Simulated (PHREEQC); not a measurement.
PHREEQC input (ion-association model, wateq4f.dat):

```
SOLUTION 1
  temp 25
  units mol/kgw
  pH 7 charge
  S(6) 0.28929
  Zn 0.00029
  Mn(2) 0.099
END
```

Output:

```
Initial solution 1.

-----------------------------Solution composition------------------------------

	Elements           Molality       Moles

	Mn(2)             9.900e-02   9.900e-02
	S(6)              2.893e-01   2.893e-01
	Zn                2.900e-04   2.900e-04

----------------------------Description of solution----------------------------

                                       pH  =   0.878      Charge balance
                                       pe  =   4.000
                        Activity of water  =   0.991
                 Ionic strength (mol/kgw)  =   4.257e-01
                       Mass of water (kg)  =   1.000e+00
                 Total alkalinity (eq/kg)  =  -3.800e-01
                       Temperature (°C)  =  25.00
                  Electrical balance (eq)  =   6.678e-14
 Percent error, 100*(Cat-|An|)/(Cat+|An|)  =   0.00
                               Iterations  =  11
                                  Total H  = 1.113924e+02
                                  Total O  = 5.666338e+01

----------------------------Distribution of species----------------------------

                                               Log       Log       Log    mole V
   Species          Molality    Activity  Molality  Activity     Gamma  cm³/mol

   H+              1.720e-01   1.324e-01    -0.764    -0.878    -0.114      0.00
   OH-             1.161e-13   7.491e-14   -12.935   -13.125    -0.190     (0)
   H2O             5.551e+01   9.910e-01     1.744    -0.004     0.000     18.07
H(0)          2.252e-13
   H2              1.126e-13   1.242e-13   -12.949   -12.906     0.043     (0)
Mn(2)         9.900e-02
   Mn+2            6.775e-02   1.773e-02    -1.169    -1.751    -0.582     (0)
   MnSO4           3.125e-02   3.447e-02    -1.505    -1.463     0.043     (0)
   MnOH+           4.935e-12   3.409e-12   -11.307   -11.467    -0.161     (0)
   Mn(OH)3-        1.704e-34   1.177e-34   -33.769   -33.929    -0.161     (0)
O(0)          0.000e+00
   O2              0.000e+00   0.000e+00   -66.619   -66.576     0.043     (0)
S(6)          2.893e-01
   HSO4-           2.080e-01   1.408e-01    -0.682    -0.851    -0.169     (0)
   SO4-2           4.993e-02   1.093e-02    -1.302    -1.961    -0.660     (0)
   MnSO4           3.125e-02   3.447e-02    -1.505    -1.463     0.043     (0)
   ZnSO4           9.704e-05   1.070e-04    -4.013    -3.970     0.043     (0)
   Zn(SO4)2-2      3.336e-05   9.512e-06    -4.477    -5.022    -0.545     (0)
Zn            2.900e-04
   Zn+2            1.596e-04   4.176e-05    -3.797    -4.379    -0.582     (0)
   ZnSO4           9.704e-05   1.070e-04    -4.013    -3.970     0.043     (0)
   Zn(SO4)2-2      3.336e-05   9.512e-06    -4.477    -5.022    -0.545     (0)
   ZnOH+           4.688e-13   3.426e-13   -12.329   -12.465    -0.136     (0)
   Zn(OH)2         2.668e-20   2.943e-20   -19.574   -19.531     0.043     (0)
   Zn(OH)3-        9.531e-31   6.964e-31   -30.021   -30.157    -0.136     (0)
   Zn(OH)4-2       0.000e+00   0.000e+00   -41.538   -42.083    -0.545     (0)

------------------------------Saturation indices-------------------------------

  Phase               SI** log IAP   log K(298 K,   1 atm)

  Bianchite        -4.60     -6.36   -1.76  ZnSO4:6H2O
  Birnessite      -33.85      9.75   43.60  MnO2
  Goslarite        -4.41     -6.37   -1.96  ZnSO4:7H2O
  H2(g)            -9.76    -12.91   -3.15  H2
  H2O(g)           -1.51     -0.00    1.51  H2O
  Hausmannite     -51.28      9.75   61.03  Mn3O4
  Manganite       -20.47      4.87   25.34  MnOOH
  MnSO4            -6.38     -3.71    2.67  MnSO4
  Nsutite         -32.81      9.75   42.56  MnO2
  O2(g)           -63.68    -66.58   -2.89  O2
  Pyrochroite     -15.20     -0.00   15.20  Mn(OH)2
  Pyrolusite      -31.63      9.75   41.38  MnO2
  Zincite(c)      -13.77     -2.63   11.14  ZnO
  Zincosite        -9.35     -6.34    3.01  ZnSO4
  Zn(OH)2-a       -15.08     -2.63   12.45  Zn(OH)2
  Zn(OH)2-b       -14.38     -2.63   11.75  Zn(OH)2
  Zn(OH)2-c       -14.83     -2.63   12.20  Zn(OH)2
  Zn(OH)2-e       -14.13     -2.63   11.50  Zn(OH)2
  Zn(OH)2-g       -14.34     -2.63   11.71  Zn(OH)2
  Zn2(OH)2SO4     -16.47     -8.97    7.50  Zn2(OH)2SO4
  Zn3O(SO4)2      -34.33    -15.31   19.02  ZnO:2ZnSO4
  Zn4(OH)6SO4     -42.63    -14.23   28.40  Zn4(OH)6SO4
  ZnMetal         -38.14    -12.38   25.76  Zn
  ZnO(a)          -13.94     -2.63   11.31  ZnO
  ZnSO4:H2O        -5.77     -6.34   -0.57  ZnSO4:H2O

**For a gas, SI = log10(fugacity). Fugacity = pressure * phi / 1 atm.
  For ideal gases, phi = 1.
```

Precipitation was switched off in this run. Rows of some solids may be left out of the saturation table. The pe isn't typed and stays at its default of 4, so the indices of metals, sulfur and redox gases mean little.
